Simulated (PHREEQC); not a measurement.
PHREEQC input (ion-association model, wateq4f.dat):

```
SOLUTION 1
  temp 25
  units mol/kgw
  pH 7 charge
  B 0.23
  F 0.92
  Na 0.2398
  Cl 0.00027
  Li 0.00027
END
```

Output (species under 1e-10 mol/kgw left out):

```
Initial solution 1.

-----------------------------Solution composition------------------------------

	Elements           Molality       Moles

	B                 2.300e-01   2.300e-01
	Cl                2.700e-04   2.700e-04
	F                 9.200e-01   9.200e-01
	Li                2.700e-04   2.700e-04
	Na                2.398e-01   2.398e-01

----------------------------Description of solution----------------------------

                                       pH  =   3.185      Charge balance
                                       pe  =   4.000
                        Activity of water  =   0.992
                 Ionic strength (mol/kgw)  =   2.402e-01
                       Mass of water (kg)  =   1.000e+00
                 Total alkalinity (eq/kg)  =  -6.802e-01
                       Temperature (°C)  =  25.00
                  Electrical balance (eq)  =  -1.915e-10
 Percent error, 100*(Cat-|An|)/(Cat+|An|)  =  -0.00
                               Iterations  =   9
                                  Total H  = 1.110385e+02
                                  Total O  = 5.552413e+01

----------------------------Distribution of species----------------------------

                                               Log       Log       Log    mole V
   Species          Molality    Activity  Molality  Activity     Gamma  cm³/mol

   H+              8.262e-04   6.531e-04    -3.083    -3.185    -0.102      0.00
   H2O             5.551e+01   9.917e-01     1.744    -0.004     0.000     18.07
B             2.300e-01
   BF4-            2.160e-01   1.433e-01    -0.666    -0.844    -0.178     (0)
   BF3OH-          1.105e-02   7.330e-03    -1.957    -2.135    -0.178     (0)
   BF2(OH)2-       2.101e-03   1.394e-03    -2.678    -2.856    -0.178     (0)
   H3BO3           8.845e-04   9.348e-04    -3.053    -3.029     0.024     (0)
   BF(OH)3-        4.086e-06   2.711e-06    -5.389    -5.567    -0.178     (0)
   H2BO3-          1.241e-09   8.236e-10    -8.906    -9.084    -0.178     (0)
Cl            2.700e-04
   Cl-             2.700e-04   1.884e-04    -3.569    -3.725    -0.156     (0)
F             9.200e-01
   BF4-            2.160e-01   1.433e-01    -0.666    -0.844    -0.178     (0)
   BF3OH-          1.105e-02   7.330e-03    -1.957    -2.135    -0.178     (0)
   F-              1.053e-02   7.284e-03    -1.978    -2.138    -0.160     (0)
   HF              6.751e-03   7.135e-03    -2.171    -2.147     0.024     (0)
   BF2(OH)2-       2.101e-03   1.394e-03    -2.678    -2.856    -0.178     (0)
   NaF             6.965e-04   7.361e-04    -3.157    -3.133     0.024     (0)
   HF2-            2.882e-04   1.994e-04    -3.540    -3.700    -0.160     (0)
   H2F2            1.255e-04   1.327e-04    -3.901    -3.877     0.024     (0)
   BF(OH)3-        4.086e-06   2.711e-06    -5.389    -5.567    -0.178     (0)
Li            2.700e-04
   Li+             2.700e-04   2.015e-04    -3.569    -3.696    -0.127     (0)
Na            2.398e-01
   Na+             2.391e-01   1.756e-01    -0.621    -0.755    -0.134     (0)
   NaF             6.965e-04   7.361e-04    -3.157    -3.133     0.024     (0)

------------------------------Saturation indices-------------------------------

  Phase               SI** log IAP   log K(298 K,   1 atm)

  H2(g)           -14.37    -17.52   -3.15  H2
  H2O(g)           -1.51     -0.00    1.51  H2O
  Halite           -6.06     -4.48    1.58  NaCl
  O2(g)           -54.45    -57.35   -2.89  O2

**For a gas, SI = log10(fugacity). Fugacity = pressure * phi / 1 atm.
  For ideal gases, phi = 1.
```

Precipitation was switched off in this run. Real BF4- forms and hydrolyses slowly; the run takes it at equilibrium. Rows of some solids may be left out of the saturation table. The pe isn't typed and stays at its default of 4, so the indices of metals, sulfur and redox gases mean little.
